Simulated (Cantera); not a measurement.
A closed system holds: 1 mol SiC, 1.9 mol CO2, 27 mol N2, equilibrated at 0.100 bar.

These are equilibrium values from Cantera (NASA tables, ideal gas, pure condensed phases), not measurements of a reactor. Candidate condensed phases: C, Si, SiC, SiO2, Si2N2O, Si3N4; 34 gas species. The numbers say what is thermodynamically allowed, not how fast it happens.

Problem. At 1123 K, list the 3 most abundant gas species with their mole fractions, and the condensed phases.

Solution. N2 0.938, CO 0.0625, CO2 2.36e-5. Condensed: C(graphite) + SiO2(β-quartz).
